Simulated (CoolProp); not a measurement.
R1234ze(E) at 298.15 K and 0.262 MPa is compressed adiabatically to 0.664 MPa with isentropic efficiency 0.7. Each further row changes one setting.

Values from CoolProp's reference Helmholtz-energy equation of state, Thol 2016.

| case | work (kJ/kg) | final temperature (K) | final density (kg/m³) |
|---|---|---|---|
| as stated | ? | 333.9 | 30.7 |
| efficiency 1 | 19.2 | 325.8 | ? |
| efficiency 0.65 | 29.5 | ? | 30.5 |

Fill in the missing entries.


- as stated, work (kJ/kg): 27.4
- efficiency 1, final density (kg/m³): 31.9
- efficiency 0.65, final temperature (K): 336.0
